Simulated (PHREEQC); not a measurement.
## Metal-bearing waste water

Dissolve 0.013 mol CdCl2, 0.031 mol CuCl2 and 0.00041 mol NaCl per kg of water at 25 °C. Closed to the air; pH follows from the charge balance.

Model: ion-association model, wateq4f.dat, run in PHREEQC.

Give the saturation index SI = log(IAP/K) of Cu(OH)2 (Cu(OH)2), Tenorite (CuO), CdOHCl (CdOHCl), Atacamite (Cu2(OH)3Cl), before anything precipitates. Which could form?

Cu(OH)2 -1.57; Tenorite -0.54; CdOHCl -3.18; Atacamite +1.05. Supersaturated: Atacamite. (pH 4.51.)
